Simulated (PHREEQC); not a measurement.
PHREEQC input (ion-association model, wateq4f.dat):

```
SOLUTION 1
  temp 25
  units mol/kgw
  pH 7 charge
  Cl 0.084
  Sr 0.035
  S(6) 0.0084
  Na 0.0308
END
```

Output (species under 1e-12 mol/kgw left out):

```
Initial solution 1.

-----------------------------Solution composition------------------------------

	Elements           Molality       Moles

	Cl                8.400e-02   8.400e-02
	Na                3.080e-02   3.080e-02
	S(6)              8.400e-03   8.400e-03
	Sr                3.500e-02   3.500e-02

----------------------------Description of solution----------------------------

                                       pH  =   7.001      Charge balance
                                       pe  =   4.000
                        Activity of water  =   0.997
                 Ionic strength (mol/kgw)  =   1.298e-01
                       Mass of water (kg)  =   1.000e+00
                 Total alkalinity (eq/kg)  =  -4.842e-18
                       Temperature (°C)  =  25.00
                  Electrical balance (eq)  =  -5.764e-14
 Percent error, 100*(Cat-|An|)/(Cat+|An|)  =  -0.00
                               Iterations  =   5
                                  Total H  = 1.110124e+02
                                  Total O  = 5.553982e+01

----------------------------Distribution of species----------------------------

                                               Log       Log       Log    mole V
   Species          Molality    Activity  Molality  Activity     Gamma  cm³/mol

   OH-             1.351e-07   1.001e-07    -6.869    -6.999    -0.130     (0)
   H+              1.224e-07   9.971e-08    -6.912    -7.001    -0.089      0.00
   H2O             5.551e+01   9.974e-01     1.744    -0.001     0.000     18.07
Cl            8.400e-02
   Cl-             8.400e-02   6.256e-02    -1.076    -1.204    -0.128     (0)
Na            3.080e-02
   Na+             3.056e-02   2.345e-02    -1.515    -1.630    -0.115     (0)
   NaSO4-          2.429e-04   1.876e-04    -3.615    -3.727    -0.112     (0)
S(6)          8.400e-03
   SO4-2           4.678e-03   1.596e-03    -2.330    -2.797    -0.467     (0)
   SrSO4           3.479e-03   3.585e-03    -2.459    -2.446     0.013     (0)
   NaSO4-          2.429e-04   1.876e-04    -3.615    -3.727    -0.112     (0)
   HSO4-           2.039e-08   1.547e-08    -7.690    -7.810    -0.120     (0)
Sr            3.500e-02
   Sr+2            3.152e-02   1.152e-02    -1.501    -1.939    -0.437     (0)
   SrSO4           3.479e-03   3.585e-03    -2.459    -2.446     0.013     (0)
   SrOH+           7.707e-09   5.908e-09    -8.113    -8.229    -0.115     (0)

------------------------------Saturation indices-------------------------------

  Phase               SI** log IAP   log K(298 K,   1 atm)

  Celestite         1.90     -4.74   -6.63  SrSO4
  H2(g)           -22.00    -25.15   -3.15  H2
  H2O(g)           -1.51     -0.00    1.51  H2O
  Halite           -4.42     -2.83    1.58  NaCl
  Mirabilite       -4.95     -6.07   -1.11  Na2SO4:10H2O
  O2(g)           -39.18    -42.08   -2.89  O2
  Thenardite       -5.88     -6.06   -0.18  Na2SO4

**For a gas, SI = log10(fugacity). Fugacity = pressure * phi / 1 atm.
  For ideal gases, phi = 1.
```

Precipitation was switched off in this run. Saturation is exceeded, for instance for Celestite; the values hold only as long as no solid forms. Species that the database lacks are ignored. Rows of some solids may be left out of the saturation table. The pe isn't typed and stays at its default of 4, so the indices of metals, sulfur and redox gases mean little.
